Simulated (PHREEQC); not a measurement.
# City or well water (model solution)

A made-up water analysis in mg/L, 25 °C, pH 8.58, pe 11.2: Na 17.5; K 0.0586; Ca 37.3; Mg 3.93; Cl 73.7; S(6) as SO4 28.5; Alkalinity as HCO3 12.1; Ba 2.75; B 0.0101; Br 0.159.

Valence states are taken as typed.

Model: ion-association model, phreeqc.dat, run in PHREEQC.

No solid was allowed to form.

Q: Estimate the specific conductance.

A: specific conductance 349 µS/cm.

Q: In which forms is B present?

A: H3BO3 81 %, H2BO3- 19 % of the B.

The solution is supersaturated, for example in Barite, so a real one may precipitate; this is no full list. Complexes and solids missing from the database can't appear.
